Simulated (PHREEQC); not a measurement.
Part of a PHREEQC output (ion-association model, phreeqc.dat) (species under 1e-09 mol/kgw left out):

```
Initial solution 1.

-----------------------------Solution composition------------------------------

	Elements           Molality       Moles

	Cl                2.500e-02   2.500e-02
	Fe(3)             1.900e-04   1.900e-04
	Mn(2)             4.700e-04   4.700e-04
	S(6)              7.550e-04   7.550e-04

----------------------------Description of solution----------------------------

                                       pH  =   1.665      Charge balance
                                       pe  =   4.000
    Specific Conductance (µS/cm,  25°C)  = 9524
                        Density (g/cm³)  =   0.99760
                               Volume (L)  =   1.00343
                        Activity of water  =   0.999
                 Ionic strength (mol/kgw)  =   2.696e-02
                       Mass of water (kg)  =   1.000e+00
                 Total alkalinity (eq/kg)  =  -2.538e-02
                       Temperature (°C)  =  25.00
                  Electrical balance (eq)  =   6.830e-18
 Percent error, 100*(Cat-|An|)/(Cat+|An|)  =   0.00
                               Iterations  =  14
                                  Total H  = 1.110375e+02
                                  Total O  = 5.550925e+01

----------------------------Distribution of species----------------------------

                                               Log       Log       Log    mole V
   Species          Molality    Activity  Molality  Activity     Gamma  cm³/mol

   H+              2.462e-02   2.162e-02    -1.609    -1.665    -0.056      0.00
   H2O             5.551e+01   9.991e-01     1.744    -0.000     0.000     18.07
Cl            2.500e-02
   Cl-             2.494e-02   2.125e-02    -1.603    -1.673    -0.070     18.20
   FeCl+2          3.081e-05   1.678e-05    -4.511    -4.775    -0.264     (0)
   MnCl+           2.465e-05   2.118e-05    -4.608    -4.674    -0.066     -3.00
   FeCl2+          1.854e-06   1.593e-06    -5.732    -5.798    -0.066     (0)
   MnCl2           1.952e-07   1.965e-07    -6.709    -6.707     0.003     85.89
   FeCl3           3.364e-09   3.385e-09    -8.473    -8.470     0.003     (0)
   MnCl3-          1.338e-09   1.150e-09    -8.873    -8.939    -0.066     43.54
Fe(3)         1.900e-04
   Fe+3            8.413e-05   2.615e-05    -4.075    -4.582    -0.507     (0)
   FeSO4+          5.353e-05   4.599e-05    -4.271    -4.337    -0.066     (0)
   FeCl+2          3.081e-05   1.678e-05    -4.511    -4.775    -0.264     (0)
   FeOH+2          1.433e-05   7.804e-06    -4.844    -5.108    -0.264     (0)
   FeHSO4+2        4.972e-06   2.662e-06    -5.303    -5.575    -0.271     (0)
   FeCl2+          1.854e-06   1.593e-06    -5.732    -5.798    -0.066     (0)
   Fe(SO4)2-       1.886e-07   1.614e-07    -6.724    -6.792    -0.068     (0)
   Fe(OH)2+        1.387e-07   1.194e-07    -6.858    -6.923    -0.065     (0)
   Fe2(OH)2+4      1.994e-08   1.639e-09    -7.700    -8.785    -1.085     (0)
   FeCl3           3.364e-09   3.385e-09    -8.473    -8.470     0.003     (0)
Mn(2)         4.700e-04
   Mn+2            4.382e-04   2.447e-04    -3.358    -3.611    -0.253    -19.19
   MnCl+           2.465e-05   2.118e-05    -4.608    -4.674    -0.066     -3.00
   MnSO4           6.935e-06   6.978e-06    -5.159    -5.156     0.003     22.54
   MnCl2           1.952e-07   1.965e-07    -6.709    -6.707     0.003     85.89
   MnCl3-          1.338e-09   1.150e-09    -8.873    -8.939    -0.066     43.54
S(6)          7.550e-04
   HSO4-           3.940e-04   3.371e-04    -3.404    -3.472    -0.068     40.40
   SO4-2           2.951e-04   1.604e-04    -3.530    -3.795    -0.265     15.01
   FeSO4+          5.353e-05   4.599e-05    -4.271    -4.337    -0.066     (0)
   MnSO4           6.935e-06   6.978e-06    -5.159    -5.156     0.003     22.54
   FeHSO4+2        4.972e-06   2.662e-06    -5.303    -5.575    -0.271     (0)
   Fe(SO4)2-       1.886e-07   1.614e-07    -6.724    -6.792    -0.068     (0)

------------------------------Saturation indices-------------------------------

  Phase               SI** log IAP   log K(298 K,   1 atm)

  Fe(OH)3(a)       -4.48      0.41    4.89  Fe(OH)3
  Goethite          1.41      0.41   -1.00  FeOOH
  H2(g)           -11.38    -14.48   -3.10  H2
  H2O(g)           -1.50     -0.00    1.50  H2O
  Hausmannite     -50.54     10.49   61.03  Mn3O4
  Hematite          4.83      0.82   -4.01  Fe2O3
  Manganite       -19.96      5.38   25.34  MnOOH
  O2(g)           -60.53    -63.42   -2.89  O2
  Pyrochroite     -15.48     -0.28   15.20  Mn(OH)2
  Pyrolusite      -30.33     11.05   41.38  MnO2:H2O

**For a gas, SI = log10(fugacity). Fugacity = pressure * phi / 1 atm.
  For ideal gases, phi = 1.
```

### Question
What share of the S does its main species hold, and what mean charge does dissolved S carry?

### Answer
HSO4- holds 52 % of the S; over all its species the charge per S is -1.22.

This is a speciation only: nothing precipitates in the calculation. The solution is supersaturated, for example in Hematite (slow to form), Goethite (slow to form), so a real one may precipitate; this is no full list. Species that the database lacks are ignored. Rows of some solids may be left out of the saturation table. The pe isn't typed and stays at its default of 4, so the indices of metals, sulfur and redox gases mean little.
